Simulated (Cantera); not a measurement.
A freely propagating, adiabatic, planar premixed flame of 3.49 % C₂H₆, 17.2 % O₂, 79.3 % N₂, equivalence ratio 0.71, unburnt at 300 K and 1.90 bar; mixture-averaged transport, grid criteria slope 0.08 and curve 0.16, no radiation.

Model: GRI-Mech 3.0 (53 species, 325 reactions), integrated in Cantera. Burning velocities carry a grid error of a few per cent, more on coarse grids.

Task: Predict: laminar burning velocity; thermal thickness; peak x(HCN); peak x(CH₄).

Result: 
| Quantity | Value |
|---|---|
| laminar burning velocity | 11.2 cm/s |
| thermal thickness | 0.517 mm |
| peak x(HCN) | 7.18e-8 |
| peak x(CH₄) | 0.000498 |
